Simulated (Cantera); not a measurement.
Input: 1 mol Ti(OiPr)4, 3.3 mol N2, held at 1425 K and 37000 Pa.

Cantera equilibrium calculation (NASA polynomials, part measured and part estimated; ideal gas, pure solids and liquids). Candidate condensed phases: C, C6H6, C7H8, C8H18, H2O, Ti, TiC, TiN, TiO, TiO2, Ti2O3, Ti3O5, Ti4O7; 139 gas species. The feed counts by its element totals alone. TiN: taken at fixed stoichiometry. Rates play no part.

What is the equilibrium state?


| Item | Result |
|---|---|
| x(H2) | 0.672 |
| x(CO) | 0.192 |
| x(N2) | 0.135 |
| x(CH4) | 0.000630 |
| x(HCN) | 0.000182 |
| x(H2O) | 0.000145 |
| x(CO2) | 1.83e-5 |
| x(H) | 9.19e-6 |
| x(NH3) | 5.88e-6 |
| n(C(graphite)) | 7.99 mol |
| n(TiN(s)) | 1.00 mol |
| gas amount | 20.78 mol |
| log10 activity of Ti2O3(s) (absent) | -1.62 |
| log10 activity of Ti3O5(s) (absent) | -2.42 |
| log10 activity of Ti4O7(s) (absent) | -3.57 |
